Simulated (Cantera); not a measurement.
An isothermal, constant-pressure homogeneous reactor starts with C₂H₄ : O₂ : N₂ = 0.002 : 0.019 : 1 (molar parts), at 1450 K and 200000 Pa. Integrator tolerance rtol = 1e-08.

Computed with Cantera and GRI-Mech 3.0 (53 species, 325 reactions). GRI-Mech 3.0 was tuned for natural gas; its chemistry of ethylene as a main component is partial and can be far from experiment.

### Question
What does this change do: O2 0.019 to 0.0025 parts?

### Answer
```json
[
 {"quantity": "x(C₂H₄) at 2.00 s", "before": "<1e-12 (gas-phase equilibrium <1e-12)", "after": "8.61e-7 (gas-phase equilibrium <1e-12)"},
 {"quantity": "x(O₂) at 2.00 s", "before": "0.0127 (gas-phase equilibrium 0.0126)", "after": "3.65e-8 (gas-phase equilibrium <1e-12)"},
 {"quantity": "x(N₂O) at 2.00 s", "before": "2.57e-8 (gas-phase equilibrium 2.56e-8)", "after": "5.98e-11 (gas-phase equilibrium <1e-12)"},
 {"quantity": "x(NO) at 2.00 s", "before": "1.53e-6 (gas-phase equilibrium 0.000261)", "after": "4.53e-7 (gas-phase equilibrium 3.24e-10)"},
 {"quantity": "x(CH₂) at 2.00 s", "before": "<1e-12 (gas-phase equilibrium <1e-12)", "after": "9.11e-11 (gas-phase equilibrium <1e-12)"}
]
```

### Question
What does this change do: temperature 1450 to 1400 K?

### Answer
```json
[
 {"quantity": "x(C₂H₄) at 2.00 s", "before": "<1e-12 (gas-phase equilibrium <1e-12)", "after": "<1e-12 (gas-phase equilibrium <1e-12)"},
 {"quantity": "x(O₂) at 2.00 s", "before": "0.0127 (gas-phase equilibrium 0.0126)", "after": "0.0127 (gas-phase equilibrium 0.0126)"},
 {"quantity": "x(N₂O) at 2.00 s", "before": "2.57e-8 (gas-phase equilibrium 2.56e-8)", "after": "2.00e-8 (gas-phase equilibrium 1.99e-8)"},
 {"quantity": "x(NO) at 2.00 s", "before": "1.53e-6 (gas-phase equilibrium 0.000261)", "after": "9.54e-7 (gas-phase equilibrium 0.000199)"},
 {"quantity": "x(CH₂) at 2.00 s", "before": "<1e-12 (gas-phase equilibrium <1e-12)", "after": "<1e-12 (gas-phase equilibrium <1e-12)"}
]
```
